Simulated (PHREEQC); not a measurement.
# Reverse-osmosis reject: speciation

Model water analysis in mmol/kgw, 58 °C, pH 6.92:

| constituent | mmol/kgw |
|---|---|
| Na | 52.7 |
| K | 2.59 |
| Ca | 8.81 |
| Mg | 3.98 |
| Cl | 72.2 |
| S(6) | 3.9 |
| Alkalinity (meq/kgw) | 0.0808 |
| Ba | 0.011 |
| Br | 0.678 |

Valence states are taken as typed.

Computed with PHREEQC (Pitzer model, pitzer.dat).

Each row changes one thing in this solution. Precipitation was switched off in this run.

| case | HCO3- (mol/kgw) | CO2 (mol/kgw) | MgOH+ (mol/kgw) | CO3-2 (mol/kgw) | MgCO3 (mol/kgw) | HSO4- (mol/kgw) | SI of Gypsum (CaSO4:2H2O) | SI of Barite (BaSO4) |
|---|---|---|---|---|---|---|---|---|
| as made | 7.93e-5 | 1.46e-5 | 2.82e-7 | 1.30e-7 | 7.29e-8 | 3.73e-8 | -0.87 | +1.15 |
| pH from 6.92 to 7.42 at the same alkalinity | 7.56e-5 | 4.41e-6 | 8.93e-7 | 3.93e-7 | ___ | 1.18e-8 | -0.87 | +1.15 |
| Na from 52.7 to 105 mmol/kgw | 7.93e-5 | 1.45e-5 | 2.53e-7 | 1.39e-7 | 6.39e-8 | ___ | -0.94 | +1.07 |
| all concentrations times 2 at the same typed pH | 0.000160 | 2.70e-5 | ___ | ___ | 2.21e-7 | 5.49e-8 | -0.52 | +1.48 |
| Ca from 8.81 to 26.4 mmol/kgw | 7.92e-5 | 1.43e-5 | 2.65e-7 | ___ | 6.54e-8 | 2.71e-8 | -0.57 | +0.96 |

Q: Some entries are withheld; supply them.

A: 
- pH from 6.92 to 7.42 at the same alkalinity, MgCO3 (mol/kgw): 2.20e-7
- Na from 52.7 to 105 mmol/kgw, HSO4- (mol/kgw): 3.63e-8
- all concentrations times 2 at the same typed pH, MgOH+ (mol/kgw): 4.56e-7
- all concentrations times 2 at the same typed pH, CO3-2 (mol/kgw): 3.62e-7
- Ca from 8.81 to 26.4 mmol/kgw, CO3-2 (mol/kgw): 1.60e-7

Some of these states are supersaturated (in Barite, for instance). Away from 25 °C the constants follow the database's enthalpies or fits; those with neither stay at their 25 °C values.
